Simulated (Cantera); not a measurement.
## Ti(OiPr)4 + H2O + N2 (titanium nitride, carbide and oxide coatings)

Charge: 1 mol Ti(OiPr)4, 0.12 mol H2O, 270 mol N2, held at 1025 °C.

Method: chemical equilibrium by Gibbs-energy minimisation in Cantera with the NASA 1993 tables (ideal gas, pure condensed phases). Candidate condensed phases: C, C6H6, C7H8, C8H18, H2O, Ti, TiC, TiN, TiO, TiO2, Ti2O3, Ti3O5, Ti4O7; 139 gas species. The feed counts by its element totals alone. TiN, TiC: taken at fixed stoichiometry. Condensed phases not in the tables: solid solutions among these carbides, nitrides and lower oxides. Equilibrium is a limit: real reactors are often held back by kinetics, nucleation or transport.

```tsv
P (Pa)	log p N2	log p H2	log p CO	log p HCN	log p H	n C(graphite)	n TiC(s)	n TiN(s)
10	-4.03	-5.31	-5.84	-8.36	-8.62	6.87	1.00	0
28	-3.58	-4.86	-5.40	-7.91	-8.40	7.87	0	1.00
77	-3.14	-4.42	-4.96	-7.47	-8.18	7.87	0	1.00
220	-2.69	-3.97	-4.50	-7.02	-7.95	7.87	0	1.00
600	-2.25	-3.53	-4.07	-6.58	-7.73	7.87	0	1.00
1700	-1.80	-3.08	-3.61	-6.13	-7.51	7.87	0	1.00
4600	-1.37	-2.65	-3.18	-5.70	-7.29	7.87	0	1.00
13000	-0.91	-2.20	-2.73	-5.25	-7.07	7.87	0	1.00
36000	-0.47	-1.75	-2.29	-4.80	-6.85	7.87	0	1.00
100000	-0.03	-1.31	-1.84	-4.36	-6.62	7.86	0	1.00
```
log p: log10 of the partial pressure in bar; n: condensed amount in mol.

At 0.000100 bar the condensed part is C(graphite) + TiC(s). From 0.000280 bar to 1.00 bar the condensed part is C(graphite) + TiN(s).
